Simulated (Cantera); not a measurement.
An isothermal, constant-pressure homogeneous reactor starts with 52.1 % CH4, 47.9 % H2O, at 1300 K and 3750 Torr.

Cantera simulation using GRI-Mech 3.0 (53 species, 325 reactions); the numbers are that mechanism's predictions, not measurements.

x: mole fraction; the columns are a selection and need not sum to one.

| t (s) | x CH4 | x H2O | x H2 | x H2O2 | x CH2O | x H | x O2 |
|---|---|---|---|---|---|---|---|
| 2.00e-6 | 0.521 | 0.479 | 1.62e-8 | <1e-12 | <1e-12 | 3.02e-10 | <1e-12 |
| 7.66e-6 | 0.521 | 0.479 | 6.30e-8 | <1e-12 | <1e-12 | 3.02e-10 | <1e-12 |
| 2.94e-5 | 0.521 | 0.479 | 2.42e-7 | <1e-12 | <1e-12 | 3.02e-10 | <1e-12 |
| 0.000112 | 0.521 | 0.479 | 9.31e-7 | <1e-12 | 6.40e-12 | 3.04e-10 | <1e-12 |
| 0.000431 | 0.521 | 0.479 | 3.64e-6 | <1e-12 | 2.04e-10 | 3.18e-10 | <1e-12 |
| 0.00165 | 0.521 | 0.479 | 1.43e-5 | <1e-12 | ? | 3.29e-10 | <1e-12 |
| 0.00632 | 0.521 | 0.479 | 5.64e-5 | <1e-12 | ? | 3.64e-10 | <1e-12 |
| 0.0242 | 0.520 | 0.479 | 0.000234 | <1e-12 | ? | 5.25e-10 | <1e-12 |
| 0.0928 | 0.519 | 0.479 | 0.00115 | <1e-12 | ? | 1.41e-9 | <1e-12 |
| 0.356 | 0.513 | 0.478 | 0.00619 | <1e-12 | 4.63e-7 | 5.68e-9 | <1e-12 |
| 1.36 | 0.489 | 0.471 | 0.0280 | <1e-12 | 4.50e-7 | 2.23e-8 | <1e-12 |
| 5.22 | 0.422 | 0.454 | 0.0883 | <1e-12 | ? | 8.08e-8 | <1e-12 |
| 20.0 | 0.365 | 0.432 | 0.144 | <1e-12 | ? | 1.89e-7 | <1e-12 |

Problem. Fill in the missing entries.

Solution. 
- 0.00165, x CH2O: 1.71e-9
- 0.00632, x CH2O: 9.01e-9
- 0.0242, x CH2O: 5.38e-8
- 0.0928, x CH2O: 2.78e-7
- 5.22, x CH2O: 4.11e-7
- 20.0, x CH2O: 3.66e-7
